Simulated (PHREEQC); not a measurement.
Solution (20 °C): 0.00012 mol HF, 0.0017 mol H2SiF6, 6.5e-07 mol HBF4 and 0.00093 mol H2SO4 per kg of water. Closed to the air; pH follows from the charge balance.

The numbers come from PHREEQC with the ion-association model, phreeqc.dat.

**Question.** Give the saturation index SI = log(IAP/K) of SiO2(a) (SiO2), Quartz (SiO2), before anything precipitates. Which could form?

**Answer.** SiO2(a) -0.63; Quartz +0.67. Supersaturated: Quartz. (pH 2.37.)

SiF6-2 is the database's only silicon fluoride. Real BF4- forms and hydrolyses slowly; the run takes it at equilibrium.
